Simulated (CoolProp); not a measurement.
A single-stage vapour-compression cycle with R1234ze(E): evaporating at 317.15 K (dew point), condensing at 343.15 K (bubble point), superheat 8 K, subcooling 0 K, compressor efficiency 0.7, no pressure losses. Each further row changes one setting.

Computed with CoolProp (reference Helmholtz-energy equation of state, Thol 2016).

```json
[
 {"case": "as stated", "cooling COP": "6.85", "pressure ratio": "1.89", "discharge temperature (K)": "353.9", "refrigerating effect (kJ/kg)": "120", "volumetric capacity (kJ/m³)": "5190"},
 {"case": "evaporating temperature 322.15 K", "cooling COP": "8.86", "pressure ratio": "?", "discharge temperature (K)": "?", "refrigerating effect (kJ/kg)": "123", "volumetric capacity (kJ/m³)": "6090"},
 {"case": "condensing temperature 338.15 K", "cooling COP": "?", "pressure ratio": "?", "discharge temperature (K)": "?", "refrigerating effect (kJ/kg)": "128", "volumetric capacity (kJ/m³)": "5540"},
 {"case": "subcooling 5 K", "cooling COP": "7.32", "pressure ratio": "1.89", "discharge temperature (K)": "353.9", "refrigerating effect (kJ/kg)": "128", "volumetric capacity (kJ/m³)": "5540"},
 {"case": "superheat 18 K", "cooling COP": "7.02", "pressure ratio": "1.89", "discharge temperature (K)": "363.5", "refrigerating effect (kJ/kg)": "131", "volumetric capacity (kJ/m³)": "5350"},
 {"case": "compressor efficiency 0.6", "cooling COP": "?", "pressure ratio": "1.89", "discharge temperature (K)": "356.3", "refrigerating effect (kJ/kg)": "120", "volumetric capacity (kJ/m³)": "5190"}
]
```

Question: Complete the blanks.

Answer: 
- evaporating temperature 322.15 K, pressure ratio: 1.66
- evaporating temperature 322.15 K, discharge temperature (K): 353.4
- condensing temperature 338.15 K, cooling COP: 8.87
- condensing temperature 338.15 K, pressure ratio: 1.68
- condensing temperature 338.15 K, discharge temperature (K): 348.4
- compressor efficiency 0.6, cooling COP: 5.87
